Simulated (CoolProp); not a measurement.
Model: reference Helmholtz-energy equation of state, Akasaka 2012, in CoolProp.

Question: For CF3OCH3 (HFE-143m), give the phase and the cp (kJ/(kg K)), speed of sound (m/s) at 146.85 °C and 0.96 bar; 146.85 °C and 35.1 bar.

Answer: 
- 146.85 °C and 0.96 bar: gas; cp 1.12, speed of sound 193
- 146.85 °C and 35.1 bar: gas; cp 1.45, speed of sound 151
